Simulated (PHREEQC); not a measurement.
Predominance of As at 25 °C: total As 1e-07 mol/kgw, Br 0.00024, in an inert sodium salt; pH is set by adding NaOH or an inert acid, and the ionic strength runs from 0.011 to 0.15 mol/kgw over the map. No CO2 enters from the air. The second axis is pe, inside the stability field of water, with full redox equilibrium. The run lets Arsenolite, As_native precipitate or redissolve, and no other solid.  Each point names the form that holds most of the As.

The numbers come from PHREEQC with the ion-association model, wateq4f.dat.

**Question.** At pe = 0, how does the predominant form change with pH (grid from 1 to 13, step 1)?

**Answer.** As_native (solid) at pH 1; H3AsO3 (aq) at pH 2 to 7; HAsO4-2 at pH 8 to 11; AsO4-3 at pH 12 to 13.

**Question.** At pe = -5, how does the predominant form change with pH (grid from 6 to 13, step 1)?

**Answer.** As_native (solid) at pH 6; H3AsO3 (aq) at pH 7 to 9; HAsO4-2 at pH 10 to 11; AsO4-3 at pH 12 to 13.

Phases and species missing from the database can't appear, and slow reactions may keep a real system off this map.  Bromine and chlorine redox is not in the database.
